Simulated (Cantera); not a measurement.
Feed: 1 mol C₂H₄, 0.19 mol NH₃, 7 mol H₂, at 2825 K and 1.33 mbar.

Method: chemical equilibrium by Gibbs-energy minimisation in Cantera with the NASA 1993 tables (ideal gas, pure condensed phases). Candidate condensed phases: C, C₆H₆, C₇H₈, C₈H₁₈; 92 gas species. The numbers say what is thermodynamically allowed, not how fast it happens.

Base state: H 0.832, H₂ 0.116, C₃ 0.0276, C 0.00616, C₂H₂ (acetylene) 0.00380, C₂H 0.00359, N₂ 0.00316, C₂ 0.00285 (mole fractions); condensed: gas only.

**Question.** What changes in the equilibrium state with this change: C₂H₄ replaced by CH₃OH?

**Answer.** 
```tsv
species	before	after
H	0.832	0.824
H₂	0.116	0.114
CO	0	0.0566
C₃	0.0276	<1e-9
C₂H₂ (acetylene)	0.00380	<1e-9
C₂H	0.00359	<1e-9
C₂	0.00285	<1e-9
C₅	0.000261	<1e-9
```
Further candidate phases: H₂O.

**Question.** What changes in the equilibrium state with this change: temperature from 2825 K to 1475 K?

**Answer.** 
```json
[
 {"species": "H₂", "before": "0.116", "after": "0.989"},
 {"species": "N₂", "before": "0.00316", "after": "0.0101"},
 {"species": "H", "before": "0.832", "after": "0.000353"},
 {"species": "C₃", "before": "0.0276", "after": "<1e-9"},
 {"species": "C", "before": "0.00616", "after": "<1e-9"},
 {"species": "C₂H", "before": "0.00359", "after": "<1e-9"},
 {"species": "C₂", "before": "0.00285", "after": "<1e-9"},
 {"species": "CN", "before": "0.00164", "after": "<1e-9"},
 {"species": "C₅", "before": "0.000261", "after": "<1e-9"},
 {"species": "C(graphite), mol", "before": "0", "after": "2.00"}
]
```
